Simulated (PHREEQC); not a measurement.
Part of a PHREEQC output (ion-association model, wateq4f.dat) (species under 1e-09 mol/kgw left out):

```
Initial solution 1.

-----------------------------Solution composition------------------------------

	Elements           Molality       Moles

	As(3)             1.700e-03   1.700e-03
	N(-3)             1.500e-02   1.500e-02
	P                 7.500e-03   7.500e-03
	S(-2)             6.000e-04   6.000e-04

----------------------------Description of solution----------------------------

                                       pH  =   7.878      Charge balance
                                       pe  =   4.000
                        Activity of water  =   1.000
                 Ionic strength (mol/kgw)  =   2.103e-02
                       Mass of water (kg)  =   1.000e+00
                 Total alkalinity (eq/kg)  =   7.500e-03
                       Temperature (°C)  =  25.00
                  Electrical balance (eq)  =  -1.939e-16
 Percent error, 100*(Cat-|An|)/(Cat+|An|)  =  -0.00
                               Iterations  =   9
                                  Total H  = 1.110850e+02
                                  Total O  = 5.554072e+01

----------------------------Distribution of species----------------------------

                                               Log       Log       Log    mole V
   Species          Molality    Activity  Molality  Activity     Gamma  cm³/mol

   OH-             8.750e-07   7.561e-07    -6.058    -6.121    -0.063     (0)
   H+              1.491e-08   1.323e-08    -7.827    -7.878    -0.052      0.00
   H2O             5.551e+01   9.996e-01     1.744    -0.000     0.000     18.07
As(3)         1.700e-03
   H3AsO3          1.321e-03   1.327e-03    -2.879    -2.877     0.002     (0)
   AsS(OH)(HS)-    2.976e-04   2.594e-04    -3.526    -3.586    -0.060     (0)
   H2AsO3-         8.176e-05   7.099e-05    -4.087    -4.149    -0.061     (0)
   As3S4(HS)2-     5.566e-09   4.851e-09    -8.254    -8.314    -0.060     (0)
N(-3)         1.500e-02
   NH4+            1.446e-02   1.255e-02    -1.840    -1.901    -0.061     (0)
   NH3             5.406e-04   5.406e-04    -3.267    -3.267     0.000     (0)
P             7.500e-03
   HPO4-2          6.574e-03   3.792e-03    -2.182    -2.421    -0.239     (0)
   H2PO4-          9.255e-04   8.083e-04    -3.034    -3.092    -0.059     (0)
   PO4-3           4.455e-07   1.292e-07    -6.351    -6.889    -0.538     (0)
   H3PO4           1.567e-09   1.575e-09    -8.805    -8.803     0.002     (0)
S(-2)         6.000e-04
   AsS(OH)(HS)-    2.976e-04   2.594e-04    -3.526    -3.586    -0.060     (0)
   HS-             4.255e-06   3.677e-06    -5.371    -5.434    -0.063     (0)
   H2S             4.234e-07   4.255e-07    -6.373    -6.371     0.002     (0)
   As3S4(HS)2-     5.566e-09   4.851e-09    -8.254    -8.314    -0.060     (0)

------------------------------Saturation indices-------------------------------

  Phase               SI** log IAP   log K(298 K,   1 atm)

  Arsenolite       -4.37     -5.75   -1.38  As2O3
  As2S3(am)        -0.79    -45.69  -44.90  As2S3
  As_native       -25.98    -38.51  -12.53  As
  Claudetite       -4.41     -5.75   -1.34  As2O3
  H2(g)           -23.76    -26.91   -3.15  H2
  H2O(g)           -1.51     -0.00    1.51  H2O
  H2S(g)           -5.37     -6.37   -1.00  H2S
  NH3(g)           -5.04     -3.27    1.77  NH3
  O2(g)           -35.67    -38.57   -2.89  O2
  Orpiment          0.61    -45.69  -46.30  As2S3
  Realgar          -8.12    -28.07  -19.94  AsS
  Sulfur           12.55     -2.47  -15.03  S

**For a gas, SI = log10(fugacity). Fugacity = pressure * phi / 1 atm.
  For ideal gases, phi = 1.
```

Question: What share of the N does its main species hold, and what mean charge does dissolved N carry?

Answer: NH4+ holds 96 % of the N; over all its species the charge per N is 0.96.

Precipitation was switched off in this run. Saturation is exceeded, for instance for Orpiment (slow to form); the values hold only as long as no solid forms. Species that the database lacks are ignored. H3PO4, which wateq4f.dat lacks, is added to it with the constant of phreeqc.dat. The polysulfide entries of wateq4f.dat were taken out for this run. Rows of some solids may be left out of the saturation table. The pe isn't typed and stays at its default of 4, so the indices of metals, sulfur and redox gases mean little.
